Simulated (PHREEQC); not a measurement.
Part of a PHREEQC output (ion-association model, phreeqc.dat) (species under 1e-09 mol/kgw left out):

```
Initial solution 1.

-----------------------------Solution composition------------------------------

	Elements           Molality       Moles

	F                 7.600e-03   7.600e-03
	Na                1.900e-03   1.900e-03
	Si                1.000e-05   1.000e-05

----------------------------Description of solution----------------------------

                                       pH  =   2.970      Charge balance
                                       pe  =   4.000
    Specific Conductance (µS/cm,  25°C)  = 626
                        Density (g/cm³)  =   0.99719
                               Volume (L)  =   1.00302
                        Activity of water  =   1.000
                 Ionic strength (mol/kgw)  =   3.041e-03
                       Mass of water (kg)  =   1.000e+00
                 Total alkalinity (eq/kg)  =  -5.700e-03
                       Temperature (°C)  =  25.00
                  Electrical balance (eq)  =   1.254e-19
 Percent error, 100*(Cat-|An|)/(Cat+|An|)  =   0.00
                               Iterations  =  19
                                  Total H  = 1.110181e+02
                                  Total O  = 5.550622e+01

----------------------------Distribution of species----------------------------

                                               Log       Log       Log    mole V
   Species          Molality    Activity  Molality  Activity     Gamma  cm³/mol

   H+              1.134e-03   1.072e-03    -2.946    -2.970    -0.024      0.00
   H2O             5.551e+01   9.998e-01     1.744    -0.000     0.000     18.07
F             7.600e-03
   HF              4.476e-03   4.479e-03    -2.349    -2.349     0.000     12.50
   F-              2.960e-03   2.785e-03    -2.529    -2.555    -0.026     -1.29
   HF2-            5.084e-05   4.786e-05    -4.294    -4.320    -0.026     22.08
   SiF6-2          9.992e-06   7.879e-06    -5.000    -5.104    -0.103     42.66
   NaF             2.862e-06   2.864e-06    -5.543    -5.543     0.000      7.26
Na            1.900e-03
   Na+             1.897e-03   1.787e-03    -2.722    -2.748    -0.026     -1.44
   NaF             2.862e-06   2.864e-06    -5.543    -5.543     0.000      7.26
Si            1.000e-05
   SiF6-2          9.992e-06   7.879e-06    -5.000    -5.104    -0.103     42.66
   H4SiO4          8.426e-09   8.432e-09    -8.074    -8.074     0.000     52.08

------------------------------Saturation indices-------------------------------

  Phase               SI** log IAP   log K(298 K,   1 atm)

  Chalcedony       -4.52     -8.07   -3.55  SiO2
  H2(g)           -13.99    -17.09   -3.10  H2
  H2O(g)           -1.50     -0.00    1.50  H2O
  O2(g)           -55.31    -58.20   -2.89  O2
  Quartz           -4.09     -8.07   -3.98  SiO2
  SiO2(a)          -5.36     -8.07   -2.71  SiO2

**For a gas, SI = log10(fugacity). Fugacity = pressure * phi / 1 atm.
  For ideal gases, phi = 1.
```

Question: What share of the F does its main species hold, and what mean charge does dissolved F carry?

Answer: HF holds 59 % of the F; over all its species the charge per F is -0.40.

This is a speciation only: nothing precipitates in the calculation. Complexes and solids missing from the database can't appear. SiF6-2 is the database's only silicon fluoride. Rows of some solids may be left out of the saturation table. The pe isn't typed and stays at its default of 4, so the indices of metals, sulfur and redox gases mean little.
